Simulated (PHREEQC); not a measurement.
PHREEQC input (ion-association model, phreeqc.dat):

```
SOLUTION 1
  temp 3
  units mmol/kgw
  pH 7 charge
  F 93.8
  N(-3) 7.9
  Si 11
  B 3
END
```

Output (species under 1e-08 mol/kgw left out):

```
Initial solution 1.

-----------------------------Solution composition------------------------------

	Elements           Molality       Moles

	B                 3.000e-03   3.000e-03
	F                 9.380e-02   9.380e-02
	N(-3)             7.900e-03   7.900e-03
	Si                1.100e-02   1.100e-02

----------------------------Description of solution----------------------------

                                       pH  =   1.800      Charge balance
                                       pe  =   4.000
    Specific Conductance (µS/cm,   3°C)  = 3425
                        Density (g/cm³)  =   1.00152
                               Volume (L)  =   1.00078
                        Activity of water  =   0.999
                 Ionic strength (mol/kgw)  =   3.713e-02
                       Mass of water (kg)  =   1.000e+00
                 Total alkalinity (eq/kg)  =  -8.590e-02
                       Temperature (°C)  =   3.00
                  Electrical balance (eq)  =   5.204e-17
 Percent error, 100*(Cat-|An|)/(Cat+|An|)  =   0.00
                               Iterations  =  12
                                  Total H  = 1.110771e+02
                                  Total O  = 5.550628e+01

----------------------------Distribution of species----------------------------

                                               Log       Log       Log    mole V
   Species          Molality    Activity  Molality  Activity     Gamma  cm³/mol

   H+              1.823e-02   1.585e-02    -1.739    -1.800    -0.061      0.00
   H2O             5.551e+01   9.990e-01     1.744    -0.000     0.000     18.02
B             3.000e-03
   BF4-            2.946e-03   2.483e-03    -2.531    -2.605    -0.074     (0)
   BF3OH-          4.865e-05   4.102e-05    -4.313    -4.387    -0.074     (0)
   H3BO3           3.714e-06   3.746e-06    -5.430    -5.426     0.004     36.85
   BF2(OH)2-       1.995e-06   1.682e-06    -5.700    -5.774    -0.074     (0)
F             9.380e-02
   HF              1.468e-02   1.481e-02    -1.833    -1.829     0.004     11.05
   SiF6-2          1.100e-02   5.651e-03    -1.959    -2.248    -0.289     40.54
   BF4-            2.946e-03   2.483e-03    -2.531    -2.605    -0.074     (0)
   F-              1.086e-03   9.079e-04    -2.964    -3.042    -0.078     -1.93
   BF3OH-          4.865e-05   4.102e-05    -4.313    -4.387    -0.074     (0)
   HF2-            4.837e-05   4.078e-05    -4.315    -4.390    -0.074     20.46
   BF2(OH)2-       1.995e-06   1.682e-06    -5.700    -5.774    -0.074     (0)
N(-3)         7.900e-03
   NH4+            7.900e-03   6.539e-03    -2.102    -2.184    -0.082     16.88
Si            1.100e-02
   SiF6-2          1.100e-02   5.651e-03    -1.959    -2.248    -0.289     40.54
   H4SiO4          1.171e-08   1.181e-08    -7.931    -7.928     0.004     54.74

------------------------------Saturation indices-------------------------------

  Phase               SI** log IAP   log K(276 K,   1 atm)

  Chalcedony       -4.10     -7.93   -3.83  SiO2
  H2(g)           -11.62    -14.65   -3.03  H2
  H2O(g)           -2.12     -0.00    2.12  H2O
  NH3(g)          -12.66    -10.36    2.30  NH3
  O2(g)           -68.06    -70.75   -2.69  O2
  Quartz           -3.60     -7.93   -4.33  SiO2
  SiO2(a)          -5.02     -7.93   -2.91  SiO2

**For a gas, SI = log10(fugacity). Fugacity = pressure * phi / 1 atm.
  For ideal gases, phi = 1.
```

This is a speciation only: nothing precipitates in the calculation. At this temperature some constants are extrapolated from 25 °C, and those without enthalpy data are left unchanged. SiF6-2 is the database's only silicon fluoride. Real BF4- forms and hydrolyses slowly; the run takes it at equilibrium. Rows of some solids may be left out of the saturation table. The pe isn't typed and stays at its default of 4, so the indices of metals, sulfur and redox gases mean little. The printed conductance leaves out ions that have no diffusion coefficient in the database. Solids whose constants lack an enthalpy keep their 25 °C log K in the table.
